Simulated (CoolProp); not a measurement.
The fluid at 298.15 K and 0.57 MPa is throttled through a valve to 0.243 MPa with no heat exchange. The same conditions are run with several fluids, on thermodynamics alone (safety and materials aside).

Computed with CoolProp (reference Helmholtz-energy equation of state of each fluid (isopentane: Lemmon 2006; R1224YDZ: Akasaka 2023; R114: Platzer 1990; decamethyltetrasiloxane (MD2M): Thol 2017; R245ca: Zhou 2016)). The equations of Platzer and Polt are older, rougher fits.

```json
[
 {"fluid": "isopentane", "final density (kg/m³)": "…"},
 {"fluid": "R1224YDZ", "final density (kg/m³)": "…"},
 {"fluid": "R114", "final density (kg/m³)": "1450"},
 {"fluid": "decamethyltetrasiloxane (MD2M)", "final density (kg/m³)": "…"},
 {"fluid": "R245ca", "final density (kg/m³)": "…"}
]
```

**Question.** What belongs in the gaps?

**Answer.** 
- isopentane, final density (kg/m³): 615
- R1224YDZ, final density (kg/m³): 1360
- decamethyltetrasiloxane (MD2M), final density (kg/m³): 849
- R245ca, final density (kg/m³): 1390
